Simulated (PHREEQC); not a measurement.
2.2 mol of Quartz (SiO2) reacts with 1 kg of water holding 0.0043 mol CO2 at 10 °C by the database's rate law, with 0.99 m² per mol, salt factor 1. O2 is buffered at 0.21 atm. CO2 is held at log p = -0.5 (atm). No other solid was allowed to form.

Base run: PHREEQC, ion-association model, phreeqc.dat. Each further column changes one thing. The table gives dissolved Si (mol/kgw).

```json
[
 {"time (s)": "125000", "base": "8.09e-10", "surface area ten times larger": "8.08e-9", "temperature from 10 to 25 °C": "5.53e-9"},
 {"time (s)": "250000", "base": "1.62e-9", "surface area ten times larger": "1.62e-8", "temperature from 10 to 25 °C": "1.11e-8"},
 {"time (s)": "375000", "base": "2.43e-9", "surface area ten times larger": "2.43e-8", "temperature from 10 to 25 °C": "1.66e-8"},
 {"time (s)": "500000", "base": "3.23e-9", "surface area ten times larger": "3.23e-8", "temperature from 10 to 25 °C": "2.21e-8"},
 {"time (s)": "750000", "base": "4.85e-9", "surface area ten times larger": "4.85e-8", "temperature from 10 to 25 °C": "3.32e-8"},
 {"time (s)": "875000", "base": "5.66e-9", "surface area ten times larger": "5.66e-8", "temperature from 10 to 25 °C": "3.87e-8"},
 {"time (s)": "1000000", "base": "6.47e-9", "surface area ten times larger": "6.46e-8", "temperature from 10 to 25 °C": "4.42e-8"},
 {"time (s)": "1120000", "base": "7.28e-9", "surface area ten times larger": "7.27e-8", "temperature from 10 to 25 °C": "4.98e-8"},
 {"time (s)": "1250000", "base": "8.09e-9", "surface area ten times larger": "8.08e-8", "temperature from 10 to 25 °C": "5.53e-8"},
 {"time (s)": "1380000", "base": "8.89e-9", "surface area ten times larger": "8.89e-8", "temperature from 10 to 25 °C": "6.08e-8"},
 {"time (s)": "1620000", "base": "1.05e-8", "surface area ten times larger": "1.05e-7", "temperature from 10 to 25 °C": "7.19e-8"},
 {"time (s)": "1750000", "base": "1.13e-8", "surface area ten times larger": "1.13e-7", "temperature from 10 to 25 °C": "7.74e-8"},
 {"time (s)": "1880000", "base": "1.21e-8", "surface area ten times larger": "1.21e-7", "temperature from 10 to 25 °C": "8.29e-8"},
 {"time (s)": "2000000", "base": "1.29e-8", "surface area ten times larger": "1.29e-7", "temperature from 10 to 25 °C": "8.85e-8"}
]
```

At this temperature some constants are extrapolated from 25 °C, and those without enthalpy data are left unchanged.
